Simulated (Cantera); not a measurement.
A perfectly stirred reactor is fed with C₂H₄ : O₂ : N₂ = 1 : 6.12 : 23 (molar parts), at 0.870 bar; it is adiabatic with a 525 K inlet, and is followed from long to short residence time, starting on the burning branch (τ in s: 0.024, 0.012, 0.0056, 0.0027, 0.0013, 0.00062, 0.0003, 0.00014, 7e-05, 3.4e-05, 1.6e-05, 7.8e-06, 3.8e-06).

Computed with Cantera and GRI-Mech 3.0 (53 species, 325 reactions). GRI-Mech 3.0 was tuned for natural gas; its chemistry of ethylene as a main component is partial and can be far from experiment.

**Question.** What does this change do: 1.4 parts H2O added?

**Answer.** 
```json
[
 {"quantity": "blow-out, bracketed by the residence times tried", "before": "burning at 0.140 ms, out at 70.0 µs", "after": "burning at 0.300 ms, out at 0.140 ms"},
 {"quantity": "x(C₂H₄) at τ = 24.0 ms", "before": "1.13e-5", "after": "1.48e-5"},
 {"quantity": "x(O₂) at τ = 24.0 ms", "before": "0.103", "after": "0.0989"},
 {"quantity": "x(C₂H₂) at τ = 24.0 ms", "before": "1.85e-6", "after": "3.37e-6"},
 {"quantity": "x(CH₄) at τ = 24.0 ms", "before": "1.03e-7", "after": "1.64e-7"},
 {"quantity": "x(HO₂) at τ = 24.0 ms", "before": "3.86e-6", "after": "4.52e-6"},
 {"quantity": "x(C₂H₄) at τ = 0.300 ms", "before": "0.000221", "after": "0.000316"},
 {"quantity": "x(O₂) at τ = 0.300 ms", "before": "0.110", "after": "0.107"},
 {"quantity": "x(C₂H₂) at τ = 0.300 ms", "before": "1.05e-5", "after": "1.84e-5"},
 {"quantity": "x(CH₄) at τ = 0.300 ms", "before": "6.75e-6", "after": "1.28e-5"},
 {"quantity": "x(HO₂) at τ = 0.300 ms", "before": "4.20e-5", "after": "5.46e-5"}
]
```
